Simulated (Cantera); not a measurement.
Source: NASA polynomial tables (part measured, part estimated), evaluated in Cantera. Values are per mole of reaction as written; species without (g) are pure solids or liquids, kept so even where they would boil at 1 bar.

Question: Between 525 and 775 K, where is each reaction favourable under standard conditions?
- N₂(g) + 4 NH₃(g) + 3 AlCl(g) → 3 AlN + 3 NH₄Cl
- Al₂Cl₆(g) + 4 Al → 6 AlCl(g)
- 2 AlCl₃(g) + 2 NH₄Cl → 2 Al(g) + N₂(g) + 8 HCl(g)

Answer: 
- N₂(g) + 4 NH₃(g) + 3 AlCl(g) → 3 AlN + 3 NH₄Cl: ΔG° is -885 kJ at 525 K and -588 kJ at 775 K; it stays negative (K > 1). ΔH° is -1492 kJ and ΔS° -1167 J/K at 775 K.
- Al₂Cl₆(g) + 4 Al → 6 AlCl(g): ΔG° is 582 kJ at 525 K and 398 kJ at 775 K; it stays positive (K < 1). ΔH° is 957 kJ and ΔS° 721 J/K at 775 K.
- 2 AlCl₃(g) + 2 NH₄Cl → 2 Al(g) + N₂(g) + 8 HCl(g): ΔG° is 1094 kJ at 525 K and 808 kJ at 775 K; it stays positive (K < 1). ΔH° is 1686 kJ and ΔS° 1133 J/K at 775 K.
